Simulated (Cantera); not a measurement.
Cantera with NASA thermochemical tables; ideal gases at 1 bar, condensed phases pure. Values are per mole of reaction as written; species without (g) are pure solids or liquids, kept so even where they would boil at 1 bar. TiO: taken at fixed stoichiometry.

3 C₂H₆(g) + Ti₂O₃ ⇌ 2 TiO + 2 C₃H₈(g) + H₂O(g)

| T (K) | ΔH° (kJ) | ΔS° (J/K) | ΔG° (kJ) | log10 K |
|---|---|---|---|---|
| 573 | 233.7 | 29.7 | 216.7 | -19.75 |
| 598 | 233.5 | 29.3 | 215.9 | -18.86 |
| 623 | [?] | [?] | [?] | [?] |
| 648 | [?] | [?] | [?] | [?] |
| 673 | 232.8 | 28.3 | 213.8 | -16.59 |
| 698 | [?] | [?] | [?] | [?] |
| 723 | 232.4 | 27.7 | 212.4 | -15.34 |
| 748 | [?] | [?] | [?] | [?] |

Q: Complete the blanks.

A: 
- 623, ΔH° (kJ): 233.3
- 623, ΔS° (J/K): 29.0
- 623, ΔG° (kJ): 215.2
- 623, log10 K: -18.04
- 648, ΔH° (kJ): 233.0
- 648, ΔS° (J/K): 28.6
- 648, ΔG° (kJ): 214.5
- 648, log10 K: -17.29
- 698, ΔH° (kJ): 232.6
- 698, ΔS° (J/K): 28.0
- 698, ΔG° (kJ): 213.1
- 698, log10 K: -15.94
- 748, ΔH° (kJ): 232.2
- 748, ΔS° (J/K): 27.4
- 748, ΔG° (kJ): 211.7
- 748, log10 K: -14.78
